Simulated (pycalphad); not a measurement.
Source of the numbers: pycalphad with the COST 507 light-alloy database (1999); pressure 1 atm. The database dates from 1999; later assessments differ in places, in temperatures and in the compounds included. The system is extrapolated from its subsystems; higher-order compounds may be missing. Amounts are mole fractions of atoms. Kinetics are ignored, which matters at the lower temperatures.

Q: Give the equilibrium state of Ti-4.91Mn-3.37Si-8Fe (at.%) at 530 K.

A: HCP_A3, fraction 0.650, with 0.01 Mn, 0.25 Si, <0.01 Fe at.%; SITI3, fraction 0.128, with no Mn, 25.0 Si, no Fe at.%; LAVES_C14, fraction 0.125, with 39.2 Mn, no Si, 25.3 Fe at.%; FETI, fraction 0.097, with no Mn, no Si, 50.0 Fe at.%.

Q: Give the equilibrium state of Ti-4.91Mn-3.37Si-8Fe (at.%) at 1170 K.

A: 
```
T = 1170.00 K, P = 101325 Pa, N = 1 mol of atoms
G = -69291 J/mol, H = 20452 J/mol, S = 76.70 J/(mol K)  (SER reference)
chemical potentials (J/mol): Ti -58390, Mn -85595, Si -229060, Fe -106064
phase             fraction      x(Ti)      x(Mn)      x(Si)      x(Fe)
BCC_A2              0.9645     0.8448     0.0509     0.0214     0.0829
SI3TI5              0.0355     0.6318       none     0.3682       none
```

Database names, with the compositions (at.%) that they take in these runs: SI3TI5: Ti 63 Si 37; SITI3: Ti 75 Si 25; LAVES_C14: Ti 35-43 Mn 27-39 Fe 25-30; FETI: Ti 50 Fe 50. BCC_A2 is bcc; HCP_A3 is hcp. An entry "none" or "no" means that the model of the phase leaves that element out.
